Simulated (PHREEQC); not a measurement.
A PHREEQC input (ion-association model, phreeqc.dat):

```
SOLUTION 1
  temp 60
  units mg/L
  pH 6.18
  pe 2
  Na 0.0643
  K 4.23e-05
  Ca 0.0475
  Mg 0.0235
  Cl 0.000319
  S(6) 0.04 as SO4
  Alkalinity 0.384 as HCO3
  Li 0.000206
  Sr 0.000114
END
USE solution 1
EQUILIBRIUM_PHASES 1
  Celestit 0 0
  CO2(g) -2.5 10
END
```

It stops with these messages:

```
ERROR: Phase not found in database, Celestit.
ERROR: Calculations terminating due to input errors.
```

The fault: the phase Celestite misspelt. The line should read `Celestite` where the input has `Celestit`. With the mend the run ends at pH 5.54 and ionic strength 1.26e-5 mol/kgw.
